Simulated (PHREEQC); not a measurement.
0.3 g of hydrous ferric oxide (600 m²/g; 0.2 weak and 0.005 strong sites per Fe, Dzombak-Morel constants, diffuse double layer) in 1 kg of water with 0.3 mol/kgw of an inert sodium salt and 0.00079 mmol/kgw CdCl2, at 25 °C; the pH is set by adding NaOH or the inert anion's acid. Oxygen is held at 0.21 atm. CO2 from the air is kept out. No solid was allowed to form.

Computed with PHREEQC (ion-association model, wateq4f.dat).

Task: Predict Cd sorbed (%), surface charge σ (C/m²), surface potential ψ (mV) at pH = 4, 5, 8.5.

Result: 
| pH | Cd sorbed (%) | surface charge σ (C/m²) | surface potential ψ (mV) |
|---|---|---|---|
| 4 | 0.0 | 0.349 | 123 |
| 5 | 0.5 | 0.269 | 110 |
| 8.5 | 100.0 | -0.021 | -17 |

Species that the database lacks are ignored.
